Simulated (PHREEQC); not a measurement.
0.086 mol of Quartz (SiO2) reacts with 1 kg of water at 80 °C by the database's rate law, with 2.2 m² per mol, salt factor 1. Oxygen is held at 0.21 atm. No CO2 enters from the air. No other solid was allowed to form.

Base run: PHREEQC, ion-association model, phreeqc.dat. Each further column changes one thing. The table gives dissolved Si (mol/kgw).

| time (s) | base | surface area ten times larger | temperature from 80 to 95 °C |
|---|---|---|---|
| 8000 | 8.77e-9 | 8.77e-8 | 3.06e-8 |
| 12700 | 1.39e-8 | 1.39e-7 | 4.86e-8 |
| 31800 | 3.49e-8 | 3.49e-7 | 1.22e-7 |
| 50500 | 5.54e-8 | 5.54e-7 | 1.93e-7 |
| 80000 | 8.77e-8 | 8.77e-7 | 3.06e-7 |
| 201000 | 2.20e-7 | 2.20e-6 | 7.68e-7 |
| 318000 | 3.49e-7 | 3.48e-6 | 1.21e-6 |
| 800000 | 8.77e-7 | 8.70e-6 | 3.05e-6 |
| 1270000 | 1.39e-6 | 1.37e-5 | 4.84e-6 |
| 2010000 | 2.20e-6 | 2.16e-5 | 7.64e-6 |
| 5050000 | 5.51e-6 | 5.25e-5 | 1.90e-5 |
| 8000000 | 8.70e-6 | 8.05e-5 | 2.99e-5 |

At this temperature some constants are extrapolated from 25 °C, and those without enthalpy data are left unchanged.
